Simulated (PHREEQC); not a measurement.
NH3 is added in steps, without added water, to 1 kg of water holding 0.00034 mol PbCl2 and 0.14 mol HBF4, at 31 °C. O2 is buffered at 0.21 atm. The system is closed to CO2. The run lets PbF2, Matlockite, Litharge, Cotunnite, Laurionite precipitate or redissolve, and no other solid.

Base run: PHREEQC, ion-association model, wateq4f.dat. Each further column changes one thing. The table gives Pb+2 (mol/kgw).

| NH3 added (mol) | base | temperature from 31 to 60 °C | 0.002 mol/kgw CsOH added | PbCl2 replaced by Pb(BF4)2 at the same molality | no solid may form |
|---|---|---|---|---|---|
| 0 | 0.000336 | 0.000334 | 0.000336 | 0.000340 | 0.000336 |
| 0.08167 | 0.000336 | 0.000334 | 0.000336 | 0.000339 | 0.000336 |
| 0.1633 | 0.000202 | 0.000288 | 0.000191 | (withheld) | 0.000286 |
| 0.245 | 2.07e-5 | (withheld) | 2.00e-5 | 2.07e-5 | 0.000128 |
| 0.3267 | 7.12e-6 | (withheld) | 6.97e-6 | 7.12e-6 | 5.35e-5 |
| 0.4083 | 3.48e-6 | 3.73e-6 | 3.43e-6 | 3.49e-6 | 2.39e-5 |
| 0.49 | 1.86e-6 | 2.05e-6 | 1.84e-6 | 1.87e-6 | 1.06e-5 |
| 0.5717 | 1.22e-6 | 1.46e-6 | 1.22e-6 | 1.22e-6 | 5.89e-6 |
| 0.6533 | 1.13e-6 | 1.30e-6 | 1.13e-6 | 1.12e-6 | (withheld) |
| 0.735 | 1.10e-6 | 1.24e-6 | 1.10e-6 | (withheld) | (withheld) |
| 0.8167 | 1.08e-6 | 1.21e-6 | 1.08e-6 | 1.07e-6 | 4.65e-6 |
| 0.8983 | 1.07e-6 | 1.19e-6 | 1.07e-6 | 1.06e-6 | 4.36e-6 |
| 0.98 | 1.06e-6 | 1.17e-6 | 1.06e-6 | 1.05e-6 | 4.03e-6 |

What belongs in the gaps?


- 0.1633, PbCl2 replaced by Pb(BF4)2 at the same molality: 0.000289
- 0.245, temperature from 31 to 60 °C: 2.19e-5
- 0.3267, temperature from 31 to 60 °C: 7.56e-6
- 0.6533, no solid may form: 5.17e-6
- 0.735, PbCl2 replaced by Pb(BF4)2 at the same molality: 1.09e-6
- 0.735, no solid may form: 4.90e-6

Real BF4- forms and hydrolyses slowly; the run takes it at equilibrium. At this temperature some constants are extrapolated from 25 °C, and those without enthalpy data are left unchanged. In at least one series the solution becomes supersaturated in solids that the run did not let form, among them PbF2, Matlockite. Solids allowed in the column 'PbCl2 replaced by Pb(BF4)2 at the same molality': PbF2, Litharge.
